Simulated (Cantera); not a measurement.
A freely propagating, adiabatic, planar premixed flame of CH4 : C2H6 : C3H8 : O2 : N2 = 1 : 0.17 : 0.087 : 3.74 : 14.1 (molar parts), equivalence ratio 0.81, unburnt at 675 K and 0.710 bar; mixture-averaged transport, grid criteria slope 0.08 and curve 0.16, no radiation.

Cantera simulation using GRI-Mech 3.0 (53 species, 325 reactions); the numbers are that mechanism's predictions, not measurements. Burning velocities carry a grid error of a few per cent, more on coarse grids.

**Question.** What does this change do: inlet temperature 675 to 475 K?

**Answer.** 
```
quantity                    before      after
------------------------  --------  ---------
laminar burning velocity  162 cm/s  78.2 cm/s
thermal thickness         0.430 mm   0.515 mm
peak x(CH2CO)             0.000404   0.000325
peak x(H2O2)               1.53e-5    2.31e-5
peak x(C2H4)               0.00235    0.00204
```
